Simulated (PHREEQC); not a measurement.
PHREEQC input (ion-association model, wateq4f.dat):

```
SOLUTION_SPECIES
  PO4-3 + 3H+ = H3PO4  # constants of phreeqc.dat
    -log_k 21.721
    -delta_h -10.1 kJ
SOLUTION 1
  temp 25
  units mol/kgw
  pH 7 charge
  P 0.083
  Na 0.083
  Cl 0.015
END
```

Output (species under 1e-10 mol/kgw left out):

```
Initial solution 1.

-----------------------------Solution composition------------------------------

	Elements           Molality       Moles

	Cl                1.500e-02   1.500e-02
	Na                8.300e-02   8.300e-02
	P                 8.300e-02   8.300e-02

----------------------------Description of solution----------------------------

                                       pH  =   2.790      Charge balance
                                       pe  =   4.000
                        Activity of water  =   0.997
                 Ionic strength (mol/kgw)  =   8.495e-02
                       Mass of water (kg)  =   1.000e+00
                 Total alkalinity (eq/kg)  =  -1.500e-02
                       Temperature (°C)  =  25.00
                  Electrical balance (eq)  =  -3.496e-11
 Percent error, 100*(Cat-|An|)/(Cat+|An|)  =  -0.00
                               Iterations  =   9
                                  Total H  = 1.111934e+02
                                  Total O  = 5.583822e+01

----------------------------Distribution of species----------------------------

                                               Log       Log       Log    mole V
   Species          Molality    Activity  Molality  Activity     Gamma  cm³/mol

   H+              1.948e-03   1.621e-03    -2.710    -2.790    -0.080      0.00
   H2O             5.551e+01   9.969e-01     1.744    -0.001     0.000     18.07
Cl            1.500e-02
   Cl-             1.500e-02   1.164e-02    -1.824    -1.934    -0.110     (0)
Na            8.300e-02
   Na+             8.300e-02   6.576e-02    -1.081    -1.182    -0.101     (0)
   NaHPO4-         3.436e-07   2.742e-07    -6.464    -6.562    -0.098     (0)
P             8.300e-02
   H2PO4-          6.994e-02   5.581e-02    -1.155    -1.253    -0.098     (0)
   H3PO4           1.306e-02   1.332e-02    -1.884    -1.876     0.008     (0)
   HPO4-2          5.397e-06   2.138e-06    -5.268    -5.670    -0.402     (0)
   NaHPO4-         3.436e-07   2.742e-07    -6.464    -6.562    -0.098     (0)

------------------------------Saturation indices-------------------------------

  Phase               SI** log IAP   log K(298 K,   1 atm)

  H2(g)           -13.58    -16.73   -3.15  H2
  H2O(g)           -1.51     -0.00    1.51  H2O
  Halite           -4.70     -3.12    1.58  NaCl
  O2(g)           -56.03    -58.92   -2.89  O2

**For a gas, SI = log10(fugacity). Fugacity = pressure * phi / 1 atm.
  For ideal gases, phi = 1.
```

This is a speciation only: nothing precipitates in the calculation. Species that the database lacks are ignored. H3PO4, which wateq4f.dat lacks, is added to it with the constant of phreeqc.dat. Rows of some solids may be left out of the saturation table. The pe isn't typed and stays at its default of 4, so the indices of metals, sulfur and redox gases mean little.
